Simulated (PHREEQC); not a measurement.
2.8 g of hydrous ferric oxide (600 m²/g; 0.2 weak and 0.005 strong sites per Fe, Dzombak-Morel constants, diffuse double layer) in 1 kg of water with 0.001 mol/kgw of an inert sodium salt and 0.0063 mol/kgw CdCl2, at 25 °C; the pH is set by adding NaOH or the inert anion's acid. O2 is buffered at 0.21 atm. CO2 from the air is kept out. Nothing may precipitate in this run.

The series has 17 steps of pH, from 3 to 9.

The numbers come from PHREEQC with the ion-association model, wateq4f.dat.

Task: Near which pH is half of the Cd sorbed, and on which side is more sorbed?

Result: Near pH 7.9, with more sorbed at higher pH.

Along this series the solution becomes supersaturated in solids that the run did not let form, among them Cd(OH)2, CdOHCl. The oxide is taken as insoluble; below pH 4 it would dissolve.
